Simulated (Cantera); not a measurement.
An isothermal, constant-pressure homogeneous reactor starts with 0.605 % CH2O, 1.76 % O2, 97.6 % N2, equivalence ratio 0.34, at 1600 K and 5.30 bar.

Model: GRI-Mech 3.0 (53 species, 325 reactions), integrated in Cantera.

x: mole fraction; the columns are a selection and need not sum to one.

| t (s) | x CH2O | x O2 | x CO | x CH2CO | x NO2 | x H2O2 |
|---|---|---|---|---|---|---|
| 2.00e-5 | 0.00301 | 0.0168 | 0.00300 | 5.50e-10 | 4.71e-12 | (withheld) |
| 9.20e-5 | 2.05e-11 | 0.0130 | 0.00374 | <1e-12 | 4.57e-9 | (withheld) |
| 0.000423 | <1e-12 | 0.0119 | 0.00102 | <1e-12 | 1.72e-8 | (withheld) |
| 0.00194 | <1e-12 | 0.0115 | 9.88e-5 | <1e-12 | 3.37e-8 | (withheld) |
| 0.00894 | <1e-12 | 0.0115 | 4.09e-6 | <1e-12 | 1.54e-8 | (withheld) |
| 0.0411 | <1e-12 | 0.0115 | 5.05e-7 | <1e-12 | 7.82e-9 | 5.40e-10 |
| 0.189 | <1e-12 | 0.0115 | 4.91e-7 | <1e-12 | 7.89e-9 | 5.35e-10 |
| 0.870 | <1e-12 | 0.0115 | 4.91e-7 | <1e-12 | 8.44e-9 | 5.35e-10 |
| 4.00 | <1e-12 | 0.0115 | 4.91e-7 | <1e-12 | 1.10e-8 | 5.35e-10 |

Q: Fill in the missing entries.

A: 
- 2.00e-5, x H2O2: 1.22e-5
- 9.20e-5, x H2O2: 1.70e-7
- 0.000423, x H2O2: 5.97e-8
- 0.00194, x H2O2: 1.11e-8
- 0.00894, x H2O2: 1.39e-9
